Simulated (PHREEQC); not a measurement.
PHREEQC input (ion-association model, phreeqc.dat):

```
SOLUTION 1
  temp 5
  units mmol/kgw
  pH 7 charge
  N(5) 38
  Cu(2) 19
  B 0.2
  F 0.8
  S(6) 0.18
  Na 0.36
END
```

Output (species under 1e-08 mol/kgw left out):

```
Initial solution 1.

-----------------------------Solution composition------------------------------

	Elements           Molality       Moles

	B                 2.000e-04   2.000e-04
	Cu(2)             1.900e-02   1.900e-02
	F                 8.000e-04   8.000e-04
	N(5)              3.800e-02   3.800e-02
	Na                3.600e-04   3.600e-04
	S(6)              1.800e-04   1.800e-04

----------------------------Description of solution----------------------------

                                       pH  =   3.305      Charge balance
                                       pe  =   4.000
    Specific Conductance (µS/cm,   5°C)  = 2427
                        Density (g/cm³)  =   1.00304
                               Volume (L)  =   1.00058
                        Activity of water  =   0.999
                 Ionic strength (mol/kgw)  =   5.769e-02
                       Mass of water (kg)  =   1.000e+00
                 Total alkalinity (eq/kg)  =  -8.000e-04
                       Temperature (°C)  =   5.00
                  Electrical balance (eq)  =  -1.545e-18
 Percent error, 100*(Cat-|An|)/(Cat+|An|)  =  -0.00
                               Iterations  =  13
                                  Total H  = 1.110138e+02
                                  Total O  = 5.562154e+01

----------------------------Distribution of species----------------------------

                                               Log       Log       Log    mole V
   Species          Molality    Activity  Molality  Activity     Gamma  cm³/mol

   H+              5.811e-04   4.950e-04    -3.236    -3.305    -0.070      0.00
   H2O             5.551e+01   9.990e-01     1.744    -0.000     0.000     18.02
B             2.000e-04
   H3BO3           1.988e-04   2.014e-04    -3.702    -3.696     0.006     37.15
   BF2(OH)2-       7.335e-07   6.001e-07    -6.135    -6.222    -0.087     (0)
   BF3OH-          2.443e-07   1.999e-07    -6.612    -6.699    -0.087     (0)
   BF4-            2.100e-07   1.718e-07    -6.678    -6.765    -0.087     (0)
   BF(OH)3-        3.243e-08   2.653e-08    -7.489    -7.576    -0.087     (0)
Cu(2)         1.900e-02
   Cu+2            1.886e-02   8.959e-03    -1.724    -2.048    -0.323    -26.17
   CuSO4           7.365e-05   7.463e-05    -4.133    -4.127     0.006      9.62
   CuF+            6.780e-05   5.547e-05    -4.169    -4.256    -0.087     (0)
   CuOH+           2.227e-07   1.808e-07    -6.652    -6.743    -0.090     (0)
F             8.000e-04
   F-              5.133e-04   4.142e-04    -3.290    -3.383    -0.093     -1.77
   HF              2.151e-04   2.179e-04    -3.667    -3.662     0.006     11.23
   CuF+            6.780e-05   5.547e-05    -4.169    -4.256    -0.087     (0)
   BF2(OH)2-       7.335e-07   6.001e-07    -6.135    -6.222    -0.087     (0)
   HF2-            3.438e-07   2.813e-07    -6.464    -6.551    -0.087     20.74
   BF3OH-          2.443e-07   1.999e-07    -6.612    -6.699    -0.087     (0)
   BF4-            2.100e-07   1.718e-07    -6.678    -6.765    -0.087     (0)
   NaF             6.954e-08   7.047e-08    -7.158    -7.152     0.006      6.22
   BF(OH)3-        3.243e-08   2.653e-08    -7.489    -7.576    -0.087     (0)
N(5)          3.800e-02
   NO3-            3.800e-02   3.045e-02    -1.420    -1.516    -0.096     26.96
Na            3.600e-04
   Na+             3.599e-04   2.957e-04    -3.444    -3.529    -0.085     -2.63
   NaSO4-          7.418e-08   6.121e-08    -7.130    -7.213    -0.083     15.59
   NaF             6.954e-08   7.047e-08    -7.158    -7.152     0.006      6.22
S(6)          1.800e-04
   SO4-2           1.044e-04   4.731e-05    -3.981    -4.325    -0.344     10.94
   CuSO4           7.365e-05   7.463e-05    -4.133    -4.127     0.006      9.62
   HSO4-           1.871e-06   1.530e-06    -5.728    -5.815    -0.087     38.36
   NaSO4-          7.418e-08   6.121e-08    -7.130    -7.213    -0.083     15.59

------------------------------Saturation indices-------------------------------

  Phase               SI** log IAP   log K(278 K,   1 atm)

  H2(g)           -14.63    -17.67   -3.03  H2
  H2O(g)           -2.06     -0.00    2.06  H2O
  O2(g)           -61.25    -63.96   -2.71  O2

**For a gas, SI = log10(fugacity). Fugacity = pressure * phi / 1 atm.
  For ideal gases, phi = 1.
```

No solid was allowed to form. Complexes and solids missing from the database can't appear. Away from 25 °C the constants follow the database's enthalpies or fits; those with neither stay at their 25 °C values. Real BF4- forms and hydrolyses slowly; the run takes it at equilibrium. Rows of some solids may be left out of the saturation table. The pe isn't typed and stays at its default of 4, so the indices of metals, sulfur and redox gases mean little. Solids whose constants lack an enthalpy keep their 25 °C log K in the table.
